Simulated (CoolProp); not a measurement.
The fluid at 372.85 K and 0.433 MPa is compressed adiabatically to 1.24 MPa with isentropic efficiency 0.6. The same conditions are run with several fluids, on thermodynamics alone (safety and materials aside).

Model: reference Helmholtz-energy equation of state of each fluid (diethyl ether: Thol 2014; hydrogen chloride: Thol 2018; sulfur dioxide: Gao 2016; R404A: Lemmon 2003), in CoolProp. Blends and air are pseudo-pure fits.

Task: Rank diethyl ether, hydrogen chloride, sulfur dioxide, R404A by work (kJ/kg), highest first.

Result: hydrogen chloride (172), sulfur dioxide (90.6), diethyl ether (64.3), R404A (55.6)

```csv
fluid,final temperature (K),final density (kg/m³)
diethyl ether,416.7,33.6
hydrogen chloride,587.7,9.32
sulfur dioxide,505.7,19.5
R404A,430.4,35.8
```
